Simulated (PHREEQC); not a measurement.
Metal-bearing waste water

Consider water at 60 °C with 0.0037 mol/kgw Pb(NO3)2, 3.5e-05 mol/kgw H2SO4 and 0.0026 mol/kgw NaCl. Closed to the air; pH follows from the charge balance.

Computed with PHREEQC (ion-association model, phreeqc.dat).

Give the saturation index SI = log(IAP/K) of Anglesite (PbSO4), Pb(OH)2 (Pb(OH)2), before anything precipitates. Which could form?

Anglesite +0.02; Pb(OH)2 -1.40. Supersaturated: Anglesite. (pH 4.20.)

Away from 25 °C the constants follow the database's enthalpies or fits; those with neither stay at their 25 °C values.
